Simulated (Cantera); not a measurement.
What does this Cantera script print?

```python
import numpy as np
import cantera as ct

gas_names = """
    C CCL CCLF3 CCL2 CCL2F2 CCL3 CCL3F CCL4 CF CF2 CF3 CF4 CH CHCL CHCLF2 CHCL2F CHCL3 CHF3 CH2 CH2CLF
    CH2CL2 CH2F2 CH3 CH3CL CH3F CH4 C2 C2CL2 C2CL4 C2CL6 C2F2 C2F4 C2H C2HCL C2HF C2H2,acetylene
    C2H2,vinylidene C2H3,vinyl C2H4 C2H5 C2H6 C3 C3H3,propargyl C3H4,allene C3H4,propyne C3H4,cyclo-
    C3H5,allyl C3H6,propylene C3H6,cyclo- C3H7,n-propyl C3H7,i-propyl C3H8 C4 C4H2 C4H4,1,3-cyclo-
    C4H6,butadiene C4H6,2-butyne C4H6,cyclo- C4H8,1-butene C4H8,cis2-buten C4H8,tr2-butene
    C4H8,isobutene C4H8,cyclo- C4H9,n-butyl C4H9,i-butyl C4H9,s-butyl C4H9,t-butyl C4H10,isobutane
    C4H10,n-butane C5 C5H6,1,3cyclo- C5H8,cyclo- C5H10,1-pentene C5H10,cyclo- C5H11,pentyl
    C5H11,t-pentyl C5H12,n-pentane C5H12,i-pentane CH3C(CH3)2CH3 C6H2 C6H5,phenyl C6H6 C6H10,cyclo-
    C6H12,1-hexene C6H12,cyclo- C6H13,n-hexyl C7H7,benzyl C7H8 C7H14,1-heptene C7H15,n-heptyl
    C7H16,n-heptane C8H8,styrene C8H10,ethylbenz C8H16,1-octene C8H17,n-octyl C8H18,isooctane
    C8H18,n-octane C9H19,n-nonyl C10H8,naphthale C10H21,n-decyl C12H9,o-bipheny C12H10,bipheny CL CLF
    CLF3 CL2 F F2 H HCL HF H2 H2F2 H3F3 H4F4 H5F5 H6F6 H7F7
""".split()
cond_names = """
    C(gr) C6H6(L) C7H8(L) C8H18(L),n-octa
""".split()


def load(file, names, dense=False):
    # The tables refer to 1 bar. Condensed volumes are neglected.
    table = {s.name: s for s in ct.Species.list_from_file(file)}
    out = []
    for n in names:
        d = dict(table[n].input_data)
        d["thermo"] = dict(d["thermo"], **{"reference-pressure": 1e5})
        if dense:
            d["equation-of-state"] = {"model": "constant-volume", "density": "1e6 g/cm^3"}
        out.append(ct.Species.from_dict(d))
    return out


gas = ct.Solution(thermo="ideal-gas", species=load("nasa_gas.yaml", gas_names))
cond = {s.name: ct.Solution(thermo="fixed-stoichiometry", species=[s], name=s.name)
        for s in load("nasa_condensed.yaml", cond_names, dense=True)}
atoms = {
    'C2F6': {'C': 2, 'F': 6},
    'HCl': {'H': 1, 'CL': 1},
    'H2': {'H': 2},
}
top_T = {'C(gr)': 4500}  # K; cautious upper limits of use, not melting points


def equilibrate(T, P, feed):
    n = {}
    for name, mol in feed.items():
        for a, k in atoms[name].items():
            n[a] = n.get(a, 0.0) + k * mol
    gas.TPX = T, P, n
    mass = sum(n.values()) * gas.mean_molecular_weight
    gas.equilibrate("TP")
    valid = [c for c in cond.values() if c.min_temp <= T <= top_T.get(c.name, c.max_temp)]
    mix = ct.Mixture([(gas, mass / gas.mean_molecular_weight)] + [(c, 0.0) for c in valid])
    mix.T, mix.P = T, P
    mix.equilibrate("TP", solver="vcs", rtol=1e-11, max_steps=5000)
    return mix


results = []
feed = {'C2F6': 1, 'HCl': 0.035, 'H2': 0.071}  # mol
P = 97000  # Pa
for T in [1925, 2025, 2125, 2225, 2325, 2425, 2525, 2625, 2725, 2825, 2925, 3025, 3125, 3225]:
    mix = equilibrate(T, P, feed)
    results.append((T, P, feed, dict(zip(mix.species_names, mix.species_moles))))

top = {s: max(r[3][s] / sum(r[3][g] for g in gas_names) for r in results) for s in gas_names}
cols = sorted((s for s in top if top[s] > 0.001), key=lambda s: -top[s])[:5]
seen = [c for c in cond_names if any(r[3].get(c, 0) > 1e-12 for r in results)]
print("log10 of partial pressures in bar; condensed amounts in mol")
print(f"{'T/K':>10s}" + "".join(f"{s[:9]:>10s}" for s in cols + seen))
for T, P, feed, n in results:
    ng = sum(n[g] for g in gas_names)
    print(f"{T:10.4g}" + "".join(f"{np.log10(max(n[s] / ng * P / 1e5, 1e-99)):10.3f}" for s in cols)
          + "".join(f"{n.get(c, 0):10.4g}" for c in seen))
```

It prints:

```
log10 of partial pressures in bar; condensed amounts in mol
       T/K       CF4         F       CF2        HF        CF     C(gr)
      1925    -0.075    -3.288    -2.271    -0.992    -5.789    0.5374
      2025    -0.080    -2.865    -1.904    -0.993    -5.145    0.5315
      2125    -0.089    -2.482    -1.575    -0.996    -4.564    0.5191
      2225    -0.107    -2.136    -1.281    -1.004    -4.038    0.4959
      2325    -0.137    -1.824    -1.021    -1.017    -3.562    0.4558
      2425    -0.188    -1.542    -0.794    -1.039    -3.132    0.3906
      2525    -0.270    -1.292    -0.604    -1.072    -2.745    0.2919
      2625    -0.396    -1.073    -0.453    -1.118    -2.401    0.1563
      2725    -0.575    -0.885    -0.350    -1.173    -2.104         0
      2825    -0.732    -0.655    -0.352    -1.223    -1.980         0
      2925    -0.991    -0.497    -0.356    -1.283    -1.810         0
      3025    -1.353    -0.407    -0.366    -1.335    -1.601         0
      3125    -1.781    -0.360    -0.389    -1.369    -1.382         0
      3225    -2.228    -0.328    -0.432    -1.395    -1.186         0
```

Cantera equilibrium calculation (NASA polynomials, part measured and part estimated; ideal gas, pure solids and liquids). The feed counts by its element totals alone. The tables' values for C2F4 are old estimates; treat these amounts as uncertain. Gases not in the tables: C2F6 and larger saturated fluorocarbons.
